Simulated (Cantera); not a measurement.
Feed: 1 mol c-C4F8, 0.1 mol CH4, 0.15 mol F2, held at 3223.15 K and 17.0 mbar.

Equilibrium computed with Cantera from the NASA thermochemical tables; the gas is ideal and each condensed phase is pure. Candidate condensed phases: C, C6H6, C7H8, C8H18; 95 gas species. The feed counts by its element totals alone. Equilibrium is a limit: real reactors are often held back by kinetics, nucleation or transport.

Base state: F 0.717, CF 0.103, C3 0.0895, HF 0.0402, C 0.0175, CF2 0.0154, C2 0.0117, H 0.00266 (mole fractions); condensed: gas only.

Problem. What changes in the equilibrium state with this change: temperature from 3223.15 K to 3298.15 K?

Solution. 
```
species   before    after
-------  -------  -------
F          0.717    0.724
CF         0.103   0.0946
C3        0.0895   0.0881
C         0.0175   0.0254
CF2       0.0154  0.00911
C2        0.0117   0.0147
HF        0.0402   0.0380
CF3      1.02e-5  4.49e-6
C2F2     1.27e-5  7.14e-6
H        0.00266  0.00413
C5       0.00203  0.00153
C2H      4.61e-5  5.94e-5
```

Problem. What changes in the equilibrium state with this change: pressure from 17.0 mbar to 10.0 mbar?

Solution. 
```json
[
 {"species": "F", "before": "0.717", "after": "0.730"},
 {"species": "C3", "before": "0.0895", "after": "0.0907"},
 {"species": "CF", "before": "0.103", "after": "0.0886"},
 {"species": "C", "before": "0.0175", "after": "0.0250"},
 {"species": "CF2", "before": "0.0154", "after": "0.00789"},
 {"species": "C2", "before": "0.0117", "after": "0.0141"},
 {"species": "HF", "before": "0.0402", "after": "0.0378"},
 {"species": "CF3", "before": "1.02e-5", "after": "3.14e-6"},
 {"species": "C2F2", "before": "1.27e-5", "after": "5.47e-6"},
 {"species": "H", "before": "0.00266", "after": "0.00418"}
]
```

Problem. What changes in the equilibrium state with this change: temperature from 3223.15 K to 2198.15 K?

Solution. 
```tsv
species	before	after
CF4	1.69e-7	0.478
CF2	0.0154	0.262
HF	0.0402	0.131
F	0.717	0.111
C2	0.0117	1.19e-8
C3	0.0895	1.37e-7
C	0.0175	8.69e-8
CF3	1.02e-5	0.0156
CF	0.103	0.00125
C5	0.00203	<1e-9
C4	0.000446	<1e-9
C(graphite), mol	0	1.80
```
The tables' values for C2F4 are old estimates; treat these amounts as uncertain. Gases not in the tables: C2F6 and larger saturated fluorocarbons.
